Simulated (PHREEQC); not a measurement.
Part of a PHREEQC output (ion-association model, phreeqc.dat) (species under 1e-09 mol/kgw left out):

```
Initial solution 1.

-----------------------------Solution composition------------------------------

	Elements           Molality       Moles

	C(4)              4.500e-03   4.500e-03
	F                 5.400e-01   5.400e-01
	K                 7.800e-04   7.800e-04
	N(-3)             2.745e-01   2.745e-01
	P                 2.600e-04   2.600e-04

----------------------------Description of solution----------------------------

                                       pH  =   3.014      Charge balance
                                       pe  =   4.000
    Specific Conductance (µS/cm,  25°C)  = 23180
                        Density (g/cm³)  =   1.00334
                               Volume (L)  =   1.01235
                        Activity of water  =   0.988
                 Ionic strength (mol/kgw)  =   2.765e-01
                       Mass of water (kg)  =   1.000e+00
                 Total alkalinity (eq/kg)  =  -2.650e-01
                       Total CO2 (mol/kg)  =   4.500e-03
                       Temperature (°C)  =  25.00
                  Electrical balance (eq)  =  -1.950e-16
 Percent error, 100*(Cat-|An|)/(Cat+|An|)  =  -0.00
                               Iterations  =   8
                                  Total H  = 1.123759e+02
                                  Total O  = 5.551626e+01

----------------------------Distribution of species----------------------------

                                               Log       Log       Log    mole V
   Species          Molality    Activity  Molality  Activity     Gamma  cm³/mol

   H+              1.233e-03   9.681e-04    -2.909    -3.014    -0.105      0.00
   H2O             5.551e+01   9.878e-01     1.744    -0.005     0.000     18.07
C(4)          4.500e-03
   CO2             4.496e-03   4.792e-03    -2.347    -2.320     0.028     34.43
   HCO3-           2.993e-06   2.175e-06    -5.524    -5.663    -0.139     25.78
   (CO2)2          3.955e-07   4.215e-07    -6.403    -6.375     0.028     68.87
F             5.400e-01
   F-              1.722e-01   1.172e-01    -0.764    -0.931    -0.167     -0.85
   HF              1.597e-01   1.702e-01    -0.797    -0.769     0.028     12.50
   HF2-            1.041e-01   7.652e-02    -0.983    -1.116    -0.133     22.53
K             7.800e-04
   K+              7.800e-04   5.359e-04    -3.108    -3.271    -0.163      9.41
N(-3)         2.745e-01
   NH4+            2.745e-01   1.783e-01    -0.561    -0.749    -0.187     18.29
   NH3             9.850e-08   1.050e-07    -7.007    -6.979     0.028     24.42
P             2.600e-04
   H2PO4-          2.369e-04   1.721e-04    -3.625    -3.764    -0.139     33.99
   H3PO4           2.302e-05   2.454e-05    -4.638    -4.610     0.028     47.41
   HPO4-2          4.155e-08   1.104e-08    -7.381    -7.957    -0.576      8.58

------------------------------Saturation indices-------------------------------

  Phase               SI** log IAP   log K(298 K,   1 atm)

  CO2(g)           -0.85     -2.32   -1.47  CO2
  H2(g)           -14.08    -17.18   -3.10  H2
  H2O(g)           -1.51     -0.01    1.50  H2O
  NH3(g)           -8.78     -6.98    1.80  NH3
  O2(g)           -55.14    -58.03   -2.89  O2

**For a gas, SI = log10(fugacity). Fugacity = pressure * phi / 1 atm.
  For ideal gases, phi = 1.
```

What share of the P does its main species hold, and what mean charge does dissolved P carry?

H2PO4- holds 91 % of the P; over all its species the charge per P is -0.91.

Precipitation was switched off in this run. Complexes and solids missing from the database can't appear. Rows of some solids may be left out of the saturation table. The pe isn't typed and stays at its default of 4, so the indices of metals, sulfur and redox gases mean little. The printed conductance leaves out ions that have no diffusion coefficient in the database.
